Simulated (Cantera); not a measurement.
Predominance diagram of V at 1125 K against the partial pressures of O2 and N2 (log10, bar). Standard-state values (1 bar) from the NASA 1993 polynomials, evaluated with Cantera. Candidates: V(s), VN(s), VO(s), V2O3(s), V2O4(s), V2O5(l). Only these pure phases compete in this equilibrium. VN, VO: taken at fixed stoichiometry. Not in the tables: V3O5 to V6O13, V2N.

```
log p(N2) \ log p(O2)
        columns: -33, -30.9, -28.9, -26.8, -24.8, -22.7, -20.6, -18.6, -16.5, -14.4, -12.4, -10.3, -8.2, -6.2, -4.1, -2.1, 0
      0  A A A A A A B B B B B C C C C D D
     -2  A A A A A A B B B B B C C C C D D
     -4  A A A A A B B B B B B C C C C D D
     -6  A A A A E B B B B B B C C C C D D
     -8  A A A E E B B B B B B C C C C D D
    -10  A A E E E B B B B B B C C C C D D
    -12  F E E E E B B B B B B C C C C D D
    -14  F E E E E B B B B B B C C C C D D
    -16  F E E E E B B B B B B C C C C D D
    -18  F E E E E B B B B B B C C C C D D
    -20  F E E E E B B B B B B C C C C D D
```

A: VN(s); B: V2O3(s); C: V2O4(s); D: V2O5(l); E: VO(s); F: V(s).
